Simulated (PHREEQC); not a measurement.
PHREEQC input (ion-association model, phreeqc.dat):

```
SOLUTION 1
  temp 25
  units mol/kgw
  pH 7 charge
  Cl 0.062134
  Na 0.062
  Ba 6.7e-05
  Br 0.0858
  K 0.0858
END
```

Output (species under 1e-08 mol/kgw left out):

```
Initial solution 1.

-----------------------------Solution composition------------------------------

	Elements           Molality       Moles

	Ba                6.700e-05   6.700e-05
	Br                8.580e-02   8.580e-02
	Cl                6.213e-02   6.213e-02
	K                 8.580e-02   8.580e-02
	Na                6.200e-02   6.200e-02

----------------------------Description of solution----------------------------

                                       pH  =   6.976      Charge balance
                                       pe  =   4.000
    Specific Conductance (µS/cm,  25°C)  = 16697
                        Density (g/cm³)  =   1.00682
                               Volume (L)  =   1.00698
                        Activity of water  =   0.995
                 Ionic strength (mol/kgw)  =   1.480e-01
                       Mass of water (kg)  =   1.000e+00
                 Total alkalinity (eq/kg)  =   9.946e-18
                       Temperature (°C)  =  25.00
                  Electrical balance (eq)  =  -9.748e-13
 Percent error, 100*(Cat-|An|)/(Cat+|An|)  =  -0.00
                               Iterations  =   4
                                  Total H  = 1.110124e+02
                                  Total O  = 5.550622e+01

----------------------------Distribution of species----------------------------

                                               Log       Log       Log    mole V
   Species          Molality    Activity  Molality  Activity     Gamma  cm³/mol

   H+              1.305e-07   1.056e-07    -6.885    -6.976    -0.092      0.00
   OH-             1.304e-07   9.537e-08    -6.885    -7.021    -0.136     -3.61
   H2O             5.551e+01   9.950e-01     1.744    -0.002     0.000     18.07
Ba            6.700e-05
   Ba+2            6.700e-05   2.125e-05    -4.174    -4.673    -0.499    -11.85
Br            8.580e-02
   Br-             8.580e-02   6.183e-02    -1.067    -1.209    -0.142     24.88
Cl            6.213e-02
   Cl-             6.213e-02   4.585e-02    -1.207    -1.339    -0.132     18.40
K             8.580e-02
   K+              8.580e-02   6.305e-02    -1.067    -1.200    -0.134      9.29
Na            6.200e-02
   Na+             6.200e-02   4.732e-02    -1.208    -1.325    -0.117     -1.01

------------------------------Saturation indices-------------------------------

  Phase               SI** log IAP   log K(298 K,   1 atm)

  H2(g)           -22.00    -25.10   -3.10  H2
  H2O(g)           -1.51     -0.00    1.50  H2O
  Halite           -4.23     -2.66    1.57  NaCl
  O2(g)           -39.29    -42.18   -2.89  O2
  Sylvite          -3.44     -2.54    0.90  KCl

**For a gas, SI = log10(fugacity). Fugacity = pressure * phi / 1 atm.
  For ideal gases, phi = 1.
```

Precipitation was switched off in this run. Rows of some solids may be left out of the saturation table. The pe isn't typed and stays at its default of 4, so the indices of metals, sulfur and redox gases mean little.
